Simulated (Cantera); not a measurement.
Adiabatic ignition

An adiabatic, constant-volume homogeneous reactor starts with 5.31 % C2H4, 19.9 % O2, 74.8 % N2, equivalence ratio 0.80, at 973 K and 0.530 bar.

Computed with Cantera and GRI-Mech 3.0 (53 species, 325 reactions). GRI-Mech 3.0 was tuned for natural gas; its chemistry of ethylene as a main component is partial and can be far from experiment. Below about 1000 K GRI-Mech 3.0 lacks low-temperature oxidation paths.

```csv
t (s),T (K),P (bar),x C2H4,x O2,x C2H,x HCO,x NO
1.00e-6,973,0.530,0.0531,0.199,<1e-12,<1e-12,<1e-12
3.32e-6,973,0.530,0.0531,0.199,<1e-12,<1e-12,<1e-12
1.10e-5,973,0.530,0.0531,0.199,<1e-12,<1e-12,<1e-12
3.67e-5,973,0.530,0.0531,0.199,<1e-12,<1e-12,<1e-12
0.000122,973,0.530,0.0531,0.199,<1e-12,<1e-12,<1e-12
0.000405,973,0.530,0.0531,0.199,<1e-12,<1e-12,<1e-12
0.00134,973,0.530,0.0531,0.199,<1e-12,<1e-12,<1e-12
0.00446,973,0.530,0.0531,0.199,<1e-12,<1e-12,<1e-12
0.0148,973,0.530,0.0531,0.199,<1e-12,<1e-12,<1e-12
0.0493,973,0.530,0.0531,0.199,<1e-12,<1e-12,<1e-12
0.164,973,0.530,0.0531,0.199,<1e-12,<1e-12,<1e-12
0.544,2711,1.52,<1e-12,0.0431,<1e-12,1.70e-8,0.0141
1.81,2711,1.52,<1e-12,0.0431,<1e-12,1.70e-8,0.0141
6.00,2711,1.52,<1e-12,0.0431,<1e-12,1.70e-8,0.0141
```
x: mole fraction; the columns are a selection and need not sum to one.

```
Item                                                              Result
---------------------------------  -------------------------------------
time of steepest temperature rise                                0.502 s
temperature at 6.00 s                                             2711 K
equilibrium temperature                                           2711 K
x(C2H4) at 6.00 s                  <1e-12 (gas-phase equilibrium <1e-12)
x(O2) at 6.00 s                    0.0431 (gas-phase equilibrium 0.0431)
x(C2H) at 6.00 s                   <1e-12 (gas-phase equilibrium <1e-12)
```
